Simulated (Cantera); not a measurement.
A closed system holds: 1 mol SiH4, a varied amount of C2H2, 9.3 mol H2, equilibrated at 12.0 mbar.

These are equilibrium values from Cantera (NASA tables, ideal gas, pure condensed phases), not measurements of a reactor. Candidate condensed phases: C, C6H6, C7H8, C8H18, Si, SiC; 87 gas species. Mutual solubility and eutectic melting of coexisting phases are not modelled. Kinetics and transport are ignored.

Problem. What condenses at these points (T in K, n(C2H2) in mol): (2350, 0.1); (1950, 0.14); (2000, 0.032); (1800, 0.066); (2350, 0.049); (1950, 0.057)?

Solution. 
```csv
T (K),n(C2H2) in mol,condensed phases,Si condensed (%)
2350,0.1,SiC,8.8
1950,0.14,Si + SiC,97.3
2000,0.032,Si + SiC,95.1
1800,0.066,Si + SiC,99.6
2350,0.049,gas only,0.0
1950,0.057,Si + SiC,97.3
```
